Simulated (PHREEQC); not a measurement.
PHREEQC input (ion-association model, wateq4f.dat):

```
SOLUTION 1
  temp 25
  units mmol/kgw
  pH 7 charge
  Cl 3
  Pb 1.5
END
```

Output (species under 1e-08 mol/kgw left out):

```
Initial solution 1.

-----------------------------Solution composition------------------------------

	Elements           Molality       Moles

	Cl                3.000e-03   3.000e-03
	Pb                1.500e-03   1.500e-03

----------------------------Description of solution----------------------------

                                       pH  =   5.337      Charge balance
                                       pe  =   4.000
                        Activity of water  =   1.000
                 Ionic strength (mol/kgw)  =   4.256e-03
                       Mass of water (kg)  =   1.000e+00
                 Total alkalinity (eq/kg)  =   7.408e-17
                       Temperature (°C)  =  25.00
                  Electrical balance (eq)  =   1.682e-15
 Percent error, 100*(Cat-|An|)/(Cat+|An|)  =   0.00
                               Iterations  =   7
                                  Total H  = 1.110124e+02
                                  Total O  = 5.550622e+01

----------------------------Distribution of species----------------------------

                                               Log       Log       Log    mole V
   Species          Molality    Activity  Molality  Activity     Gamma  cm³/mol

   H+              4.910e-06   4.605e-06    -5.309    -5.337    -0.028      0.00
   H2O             5.551e+01   9.999e-01     1.744    -0.000     0.000     18.07
Cl            3.000e-03
   Cl-             2.880e-03   2.682e-03    -2.541    -2.571    -0.031     (0)
   PbCl+           1.189e-04   1.108e-04    -3.925    -3.955    -0.031     (0)
   PbCl2           4.707e-07   4.712e-07    -6.327    -6.327     0.000     (0)
Pb            1.500e-03
   Pb+2            1.376e-03   1.038e-03    -2.862    -2.984    -0.122     (0)
   PbCl+           1.189e-04   1.108e-04    -3.925    -3.955    -0.031     (0)
   PbOH+           4.715e-06   4.394e-06    -5.327    -5.357    -0.031     (0)
   PbCl2           4.707e-07   4.712e-07    -6.327    -6.327     0.000     (0)
   Pb2OH+3         1.924e-07   1.021e-07    -6.716    -6.991    -0.275     (0)

------------------------------Saturation indices-------------------------------

  Phase               SI** log IAP   log K(298 K,   1 atm)

  Cotunnite        -3.36     -8.13   -4.77  PbCl2
  H2(g)           -18.67    -21.82   -3.15  H2
  H2O(g)           -1.51     -0.00    1.51  H2O
  Litharge         -5.03      7.69   12.72  PbO
  Massicot         -5.22      7.69   12.91  PbO
  Minium          -31.95     41.74   73.69  Pb3O4
  O2(g)           -45.84    -48.73   -2.89  O2
  Pb(OH)2          -0.46      7.69    8.15  Pb(OH)2
  Pb2O(OH)2       -10.82     15.38   26.20  PbO:Pb(OH)2
  Pb2O3           -26.99     34.05   61.04  Pb2O3
  PbMetal         -15.25    -10.98    4.27  Pb
  PbO:0.3H2O       -5.29      7.69   12.98  PbO:0.33H2O
  Plattnerite     -22.94     26.36   49.30  PbO2

**For a gas, SI = log10(fugacity). Fugacity = pressure * phi / 1 atm.
  For ideal gases, phi = 1.
```

No solid was allowed to form. Complexes and solids missing from the database can't appear. Rows of some solids may be left out of the saturation table. The pe isn't typed and stays at its default of 4, so the indices of metals, sulfur and redox gases mean little.
